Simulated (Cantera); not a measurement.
Source: NASA polynomial tables (part measured, part estimated), evaluated in Cantera. Values are per mole of reaction as written; species without (g) are pure solids or liquids, kept so even where they would boil at 1 bar.

4 CaS + 6 HF(g) ⇌ SF6(g) + 3 H2S(g) + 4 Ca

```
T (K)  ΔH° (kJ)  ΔS° (J/K)  ΔG° (kJ)  log10 K
-----  --------  ---------  --------  -------
750      2240.4     -209.3    2397.4  -166.97
775      2240.4     -209.3    2402.6  -161.93
800           …          …         …        …
825           …          …         …        …
850      2240.8     -208.9    2418.3  -148.61
```

Q: Fill in the missing entries.

A: 
- 800, ΔH° (kJ): 2240.5
- 800, ΔS° (J/K): -209.2
- 800, ΔG° (kJ): 2407.9
- 800, log10 K: -157.21
- 825, ΔH° (kJ): 2240.6
- 825, ΔS° (J/K): -209.1
- 825, ΔG° (kJ): 2413.1
- 825, log10 K: -152.78
